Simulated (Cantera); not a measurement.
# Si(CH3)4 + HCl + H2 (silicon carbide growth)

Charge: 1 mol Si(CH3)4, 4.4 mol HCl, 690 mol H2.

Equilibrium computed with Cantera from the NASA thermochemical tables; the gas is ideal and each condensed phase is pure. Candidate condensed phases: C, C6H6, C7H8, C8H18, Si, SiC; 109 gas species. The tables' values for SiCl3 are old estimates. Rates play no part.

Stable condensed phases:

```
T in K \ P in Pa
            100    320   1000   3200  10000  32000 100000
   1800       A      A      A      A      A      A      A
   1725       A      A      A      A      A      A      A
   1650       A      A      A      A      A      A      A
   1575       A      A      A      A      A      A      A
   1500       A      A      A      A      A      A      A
   1425       A      A      A      A      A      A      A
   1350       A      A      A      A      A      A      B
   1275       A      A      A      A      A      A      B
   1200       A      A      A      A      A      B      B
   1125       A      A      A      A      A      B      B
   1050       A      A      A      A      B      B      B
    975       A      A      A      A      B      B      B
```

A: C + SiC; B: SiC.
